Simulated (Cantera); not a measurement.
A perfectly stirred reactor is fed with C2H6 : O2 : N2 = 0.01 : 0.02 : 1 (molar parts), equivalence ratio 1.8, at 100000 Pa; it is held at 925 K, and followed from long to short residence time.

Computed with Cantera and GRI-Mech 3.0 (53 species, 325 reactions). The temperature is held fixed by assumption; the heat of reaction is taken as removed at once.

One state of this run: x C2H6 = 0.00208; x O2 = 0.00884; x NO = <1e-12; x CH2CO = 0.000297; x HCO = 3.77e-9; x HO2 = 2.23e-5; x C2H4 = 0.00401. x: mole fraction; the columns are a selection and need not sum to one.

Q: Which value of τ (s) does it belong to?
A) 1.9
B) 0.054
C) 0.77
D) 0.0037

A: C, 0.77
